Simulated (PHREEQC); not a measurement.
Part of a PHREEQC output (ion-association model, phreeqc.dat) (species under 1e-09 mol/kgw left out):

```
Initial solution 1.

-----------------------------Solution composition------------------------------

	Elements           Molality       Moles

	F                 4.200e-05   4.200e-05
	K                 1.740e-02   1.740e-02
	P                 1.740e-02   1.740e-02

----------------------------Description of solution----------------------------

                                       pH  =   4.541      Charge balance
                                       pe  =   4.000
    Specific Conductance (µS/cm,  25°C)  = 1689
                        Density (g/cm³)  =   0.99867
                               Volume (L)  =   1.00370
                        Activity of water  =   0.999
                 Ionic strength (mol/kgw)  =   1.749e-02
                       Mass of water (kg)  =   1.000e+00
                 Total alkalinity (eq/kg)  =  -4.200e-05
                       Temperature (°C)  =  25.00
                  Electrical balance (eq)  =   6.436e-12
 Percent error, 100*(Cat-|An|)/(Cat+|An|)  =   0.00
                               Iterations  =   9
                                  Total H  = 1.110473e+02
                                  Total O  = 5.557582e+01

----------------------------Distribution of species----------------------------

                                               Log       Log       Log    mole V
   Species          Molality    Activity  Molality  Activity     Gamma  cm³/mol

   H+              3.215e-05   2.875e-05    -4.493    -4.541    -0.048      0.00
   H2O             5.551e+01   9.994e-01     1.744    -0.000     0.000     18.07
F             4.200e-05
   F-              4.048e-05   3.538e-05    -4.393    -4.451    -0.059     -1.22
   HF              1.519e-06   1.525e-06    -5.818    -5.817     0.002     12.50
K             1.740e-02
   K+              1.740e-02   1.521e-02    -1.759    -1.818    -0.058      9.10
   KHPO4-          1.107e-06   9.760e-07    -5.956    -6.011    -0.055     38.23
P             1.740e-02
   H2PO4-          1.728e-02   1.524e-02    -1.762    -1.817    -0.055     33.32
   H3PO4           6.425e-05   6.451e-05    -4.192    -4.190     0.002     47.41
   HPO4-2          5.481e-05   3.290e-05    -4.261    -4.483    -0.222      7.09
   KHPO4-          1.107e-06   9.760e-07    -5.956    -6.011    -0.055     38.23

------------------------------Saturation indices-------------------------------

  Phase               SI** log IAP   log K(298 K,   1 atm)

  H2(g)           -17.13    -20.23   -3.10  H2
  H2O(g)           -1.50     -0.00    1.50  H2O
  O2(g)           -49.02    -51.92   -2.89  O2

**For a gas, SI = log10(fugacity). Fugacity = pressure * phi / 1 atm.
  For ideal gases, phi = 1.
```

What share of the F does its main species hold, and what mean charge does dissolved F carry?

F- holds 96 % of the F; over all its species the charge per F is -0.96.

No solid was allowed to form. Rows of some solids may be left out of the saturation table. The pe isn't typed and stays at its default of 4, so the indices of metals, sulfur and redox gases mean little.
